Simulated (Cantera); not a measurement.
A Cantera script and what it prints.

```python
import numpy as np
import cantera as ct

gas_names = [...]  # 87 gases of nasa_gas.yaml made of C, H, Si
cond_names = """
    C(gr) C6H6(L) C7H8(L) C8H18(L),n-octa Si(cr) Si(L) SiC(b)
""".split()


# ... load() reads the species with a 1 bar reference pressure and builds the phases ...
atoms = {
    'SiH4': {'Si': 1, 'H': 4},
    'CH4': {'C': 1, 'H': 4},
    'H2': {'H': 2},
}
top_T = {'C(gr)': 4500, 'SiC(b)': 3050}  # K; cautious upper limits of use, not melting points


# ... equilibrate(T, P, feed) seeds the gas with the atoms and calls Mixture.equilibrate('TP', solver="vcs", rtol=1e-11, max_steps=5000) ...
results = []
feed = {'SiH4': 1, 'CH4': 1.9, 'H2': 25}  # mol
for P in [100, 320, 1000, 3200, 10000, 32000, 100000]:
    for T in [900, 1050, 1200, 1350, 1500, 1650, 1800, 1950, 2100, 2250, 2400]:
        mix = equilibrate(T, P, feed)
        results.append((T, P, feed, dict(zip(mix.species_names, mix.species_moles))))

for T, P, feed, n in results:
    print(f"{T:7g} {P:10.4g}  " + (" + ".join(c for c in cond_names if n.get(c, 0) > 1e-12) or "gas only"))
```

Result:

```
    900        100  C(gr) + SiC(b)
   1050        100  C(gr) + SiC(b)
   1200        100  C(gr) + SiC(b)
   1350        100  C(gr) + SiC(b)
   1500        100  C(gr) + SiC(b)
   1650        100  C(gr) + SiC(b)
   1800        100  C(gr) + SiC(b)
   1950        100  C(gr) + SiC(b)
   2100        100  C(gr) + SiC(b)
   2250        100  C(gr)
   2400        100  C(gr)
    900        320  C(gr) + SiC(b)
   1050        320  C(gr) + SiC(b)
   1200        320  C(gr) + SiC(b)
   1350        320  C(gr) + SiC(b)
   1500        320  C(gr) + SiC(b)
   1650        320  C(gr) + SiC(b)
   1800        320  C(gr) + SiC(b)
   1950        320  C(gr) + SiC(b)
   2100        320  C(gr) + SiC(b)
   2250        320  C(gr) + SiC(b)
   2400        320  C(gr)
    900       1000  C(gr) + SiC(b)
   1050       1000  C(gr) + SiC(b)
   1200       1000  C(gr) + SiC(b)
   1350       1000  C(gr) + SiC(b)
   1500       1000  C(gr) + SiC(b)
   1650       1000  C(gr) + SiC(b)
   1800       1000  C(gr) + SiC(b)
   1950       1000  C(gr) + SiC(b)
   2100       1000  C(gr) + SiC(b)
   2250       1000  C(gr) + SiC(b)
   2400       1000  C(gr)
    900       3200  C(gr) + SiC(b)
   1050       3200  C(gr) + SiC(b)
   1200       3200  C(gr) + SiC(b)
   1350       3200  C(gr) + SiC(b)
   1500       3200  C(gr) + SiC(b)
   1650       3200  C(gr) + SiC(b)
   1800       3200  C(gr) + SiC(b)
   1950       3200  C(gr) + SiC(b)
   2100       3200  C(gr) + SiC(b)
   2250       3200  C(gr) + SiC(b)
   2400       3200  C(gr) + SiC(b)
    900      1e+04  C(gr) + SiC(b)
   1050      1e+04  C(gr) + SiC(b)
   1200      1e+04  C(gr) + SiC(b)
   1350      1e+04  C(gr) + SiC(b)
   1500      1e+04  C(gr) + SiC(b)
   1650      1e+04  C(gr) + SiC(b)
   1800      1e+04  C(gr) + SiC(b)
   1950      1e+04  C(gr) + SiC(b)
   2100      1e+04  C(gr) + SiC(b)
   2250      1e+04  C(gr) + SiC(b)
   2400      1e+04  C(gr) + SiC(b)
    900    3.2e+04  SiC(b)
   1050    3.2e+04  C(gr) + SiC(b)
   1200    3.2e+04  C(gr) + SiC(b)
   1350    3.2e+04  C(gr) + SiC(b)
   1500    3.2e+04  C(gr) + SiC(b)
   1650    3.2e+04  C(gr) + SiC(b)
   1800    3.2e+04  C(gr) + SiC(b)
   1950    3.2e+04  C(gr) + SiC(b)
   2100    3.2e+04  C(gr) + SiC(b)
   2250    3.2e+04  C(gr) + SiC(b)
   2400    3.2e+04  C(gr) + SiC(b)
    900      1e+05  SiC(b)
   1050      1e+05  SiC(b)
   1200      1e+05  C(gr) + SiC(b)
   1350      1e+05  C(gr) + SiC(b)
   1500      1e+05  C(gr) + SiC(b)
   1650      1e+05  C(gr) + SiC(b)
   1800      1e+05  C(gr) + SiC(b)
   1950      1e+05  C(gr) + SiC(b)
   2100      1e+05  C(gr) + SiC(b)
   2250      1e+05  C(gr) + SiC(b)
   2400      1e+05  C(gr) + SiC(b)
```

These are equilibrium values from Cantera (NASA tables, ideal gas, pure condensed phases), not measurements of a reactor.
